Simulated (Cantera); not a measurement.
Source: NASA polynomial tables (part measured, part estimated), evaluated in Cantera. Values are per mole of reaction as written; species without (g) are pure solids or liquids, kept so even where they would boil at 1 bar.

Between 450 and 1050 K, where is each reaction favourable under standard conditions?
- 2 Ni3S2 + S2(g) ⇌ 6 NiS
- 2 H2S(g) + Ni ⇌ NiS2 + 4 H(g)


- 2 Ni3S2 + S2(g) ⇌ 6 NiS: ΔG° is -143 kJ at 450 K and -35 kJ at 1050 K; it stays negative (K > 1). ΔH° is -301 kJ and ΔS° -253 J/K at 1050 K.
- 2 H2S(g) + Ni ⇌ NiS2 + 4 H(g): ΔG° is 739 kJ at 450 K and 657 kJ at 1050 K; it stays positive (K < 1). ΔH° is 819 kJ and ΔS° 154 J/K at 1050 K.
